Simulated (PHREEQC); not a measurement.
PHREEQC input (ion-association model, phreeqc.dat):

```
SOLUTION 1
  temp 25
  units mol/kgw
  pH 7 charge
  Br 0.172
  Mg 0.086
END
```

Output (species under 1e-10 mol/kgw left out):

```
Initial solution 1.

-----------------------------Solution composition------------------------------

	Elements           Molality       Moles

	Br                1.720e-01   1.720e-01
	Mg                8.600e-02   8.600e-02

----------------------------Description of solution----------------------------

                                       pH  =   6.465      Charge balance
                                       pe  =   4.000
    Specific Conductance (µS/cm,  25°C)  = 15376
                        Density (g/cm³)  =   1.01031
                               Volume (L)  =   1.00547
                        Activity of water  =   0.996
                 Ionic strength (mol/kgw)  =   2.580e-01
                       Mass of water (kg)  =   1.000e+00
                 Total alkalinity (eq/kg)  =  -7.064e-19
                       Temperature (°C)  =  25.00
                  Electrical balance (eq)  =  -4.509e-12
 Percent error, 100*(Cat-|An|)/(Cat+|An|)  =  -0.00
                               Iterations  =   4
                                  Total H  = 1.110124e+02
                                  Total O  = 5.550622e+01

----------------------------Distribution of species----------------------------

                                               Log       Log       Log    mole V
   Species          Molality    Activity  Molality  Activity     Gamma  cm³/mol

   H+              4.349e-07   3.426e-07    -6.362    -6.465    -0.104      0.00
   OH-             4.286e-08   2.941e-08    -7.368    -7.531    -0.164     -3.38
   H2O             5.551e+01   9.956e-01     1.744    -0.002     0.000     18.07
Br            1.720e-01
   Br-             1.720e-01   1.156e-01    -0.764    -0.937    -0.173     24.98
Mg            8.600e-02
   Mg+2            8.600e-02   2.791e-02    -1.066    -1.554    -0.489    -20.83
   MgOH+           3.920e-07   2.945e-07    -6.407    -6.531    -0.124     (0)

------------------------------Saturation indices-------------------------------

  Phase               SI** log IAP   log K(298 K,   1 atm)

  H2(g)           -20.98    -24.08   -3.10  H2
  H2O(g)           -1.50     -0.00    1.50  H2O
  O2(g)           -41.33    -44.22   -2.89  O2

**For a gas, SI = log10(fugacity). Fugacity = pressure * phi / 1 atm.
  For ideal gases, phi = 1.
```

No solid was allowed to form. Complexes and solids missing from the database can't appear. Rows of some solids may be left out of the saturation table. The pe isn't typed and stays at its default of 4, so the indices of metals, sulfur and redox gases mean little.
